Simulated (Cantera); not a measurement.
Reactions in the system F-N-O-Sr

Cantera with NASA thermochemical tables; ideal gases at 1 bar, condensed phases pure. Values are per mole of reaction as written; species without (g) are pure solids or liquids, kept so even where they would boil at 1 bar.

Sr + 3 F2(g) + N2O(g) → 2 NF3(g) + SrO

| T (K) | ΔH° (kJ) | ΔS° (J/K) | ΔG° (kJ) | log10 K |
|---|---|---|---|---|
| 1325 | -932.5 | -299.0 | -536.3 | 21.14 |
| 1400 | -931.3 | -298.2 | -513.9 | 19.17 |
| 1475 | -930.1 | -297.3 | -491.6 | 17.41 |
| 1550 | -928.9 | -296.5 | -469.3 | 15.82 |
| 1625 | -927.6 | -295.7 | -447.1 | 14.37 |
| 1700 | -926.3 | -294.9 | -425.0 | 13.06 |
| 1775 | -924.9 | -294.1 | -402.9 | 11.86 |
| 1850 | -923.5 | -293.3 | -380.9 | 10.75 |
